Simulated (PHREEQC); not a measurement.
Consider water at 31 °C with 0.001 mol Cu(NO3)2, 0.0013 mol HCl and 0.00083 mol KCl per kg of water. Closed to the air; pH follows from the charge balance.

Model: ion-association model, wateq4f.dat, run in PHREEQC.

**Question.** Give the saturation index SI = log(IAP/K) of Cu(OH)2 (Cu(OH)2), Tenorite (CuO), before anything precipitates. Which could form?

**Answer.** Cu(OH)2 -5.72; Tenorite -4.70. All of them are undersaturated. (pH 2.92.)
